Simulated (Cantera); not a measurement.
An adiabatic, constant-pressure homogeneous reactor starts with C2H4 : O2 : N2 = 1 : 3.3 : 17.5 (molar parts), at 1750 K and 1.09 atm. Integrator tolerance rtol = 1e-08.

Detailed kinetics in Cantera: GRI-Mech 3.0 (53 species, 325 reactions). GRI-Mech 3.0 was tuned for natural gas; its chemistry of ethylene as a main component is partial and can be far from experiment.

**Question.** What does this change do: initial temperature 1750 to 1225 K?

**Answer.** 
```tsv
quantity	before	after
time of steepest temperature rise	16.9 µs	0.295 ms
temperature at 10.0 s	2757 K	2526 K
equilibrium temperature	2757 K	2526 K
x(C2H4) at 10.0 s	<1e-12 (gas-phase equilibrium <1e-12)	<1e-12 (gas-phase equilibrium <1e-12)
x(O2) at 10.0 s	0.0249 (gas-phase equilibrium 0.0249)	0.0194 (gas-phase equilibrium 0.0194)
x(OH) at 10.0 s	0.0144 (gas-phase equilibrium 0.0144)	0.00765 (gas-phase equilibrium 0.00765)
x(NO2) at 10.0 s	2.98e-6 (gas-phase equilibrium 2.98e-6)	2.01e-6 (gas-phase equilibrium 2.01e-6)
x(H2) at 10.0 s	0.00788 (gas-phase equilibrium 0.00788)	0.00381 (gas-phase equilibrium 0.00381)
```

**Question.** What does this change do: C2H4 1 to 1.6 parts?

**Answer.** 
```
quantity                                                            before                                    after
---------------------------------  ---------------------------------------  ---------------------------------------
time of steepest temperature rise                                  16.9 µs                                  15.8 µs
temperature at 10.0 s                                               2757 K                                   2838 K
equilibrium temperature                                             2757 K                                   2838 K
x(C2H4) at 10.0 s                    <1e-12 (gas-phase equilibrium <1e-12)    <1e-12 (gas-phase equilibrium <1e-12)
x(O2) at 10.0 s                      0.0249 (gas-phase equilibrium 0.0249)  0.00310 (gas-phase equilibrium 0.00310)
x(OH) at 10.0 s                      0.0144 (gas-phase equilibrium 0.0144)    0.0113 (gas-phase equilibrium 0.0113)
x(NO2) at 10.0 s                   2.98e-6 (gas-phase equilibrium 2.98e-6)  3.73e-7 (gas-phase equilibrium 3.73e-7)
x(H2) at 10.0 s                    0.00788 (gas-phase equilibrium 0.00788)    0.0353 (gas-phase equilibrium 0.0353)
```
